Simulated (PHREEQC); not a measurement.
PHREEQC input (ion-association model, phreeqc.dat):

```
SOLUTION 1
  temp 25
  units mol/kgw
  pH 7 charge
  P 0.0017
  Na 0.0017
END
```

Output (species under 1e-10 mol/kgw left out):

```
Initial solution 1.

-----------------------------Solution composition------------------------------

	Elements           Molality       Moles

	Na                1.700e-03   1.700e-03
	P                 1.700e-03   1.700e-03

----------------------------Description of solution----------------------------

                                       pH  =   5.014      Charge balance
                                       pe  =   4.000
    Specific Conductance (µS/cm,  25°C)  = 138
                        Density (g/cm³)  =   0.99719
                               Volume (L)  =   1.00302
                        Activity of water  =   1.000
                 Ionic strength (mol/kgw)  =   1.722e-03
                       Mass of water (kg)  =   1.000e+00
                 Total alkalinity (eq/kg)  =  -5.584e-20
                       Temperature (°C)  =  25.00
                  Electrical balance (eq)  =   2.285e-17
 Percent error, 100*(Cat-|An|)/(Cat+|An|)  =   0.00
                               Iterations  =   9
                                  Total H  = 1.110158e+02
                                  Total O  = 5.551302e+01

----------------------------Distribution of species----------------------------

                                               Log       Log       Log    mole V
   Species          Molality    Activity  Molality  Activity     Gamma  cm³/mol

   H+              1.012e-05   9.691e-06    -4.995    -5.014    -0.019      0.00
   OH-             1.094e-09   1.044e-09    -8.961    -8.981    -0.020     -4.10
   H2O             5.551e+01   9.999e-01     1.744    -0.000     0.000     18.07
Na            1.700e-03
   Na+             1.700e-03   1.624e-03    -2.770    -2.789    -0.020     -1.46
   NaHPO4-         3.418e-08   3.267e-08    -7.466    -7.486    -0.020     33.55
P             1.700e-03
   H2PO4-          1.685e-03   1.610e-03    -2.773    -2.793    -0.020     33.22
   HPO4-2          1.238e-05   1.032e-05    -4.907    -4.986    -0.079      6.75
   H3PO4           2.297e-06   2.298e-06    -5.639    -5.639     0.000     47.41
   NaHPO4-         3.418e-08   3.267e-08    -7.466    -7.486    -0.020     33.55

------------------------------Saturation indices-------------------------------

  Phase               SI** log IAP   log K(298 K,   1 atm)

  H2(g)           -18.08    -21.18   -3.10  H2
  H2O(g)           -1.50     -0.00    1.50  H2O
  O2(g)           -47.13    -50.03   -2.89  O2

**For a gas, SI = log10(fugacity). Fugacity = pressure * phi / 1 atm.
  For ideal gases, phi = 1.
```

This is a speciation only: nothing precipitates in the calculation. Rows of some solids may be left out of the saturation table. The pe isn't typed and stays at its default of 4, so the indices of metals, sulfur and redox gases mean little.
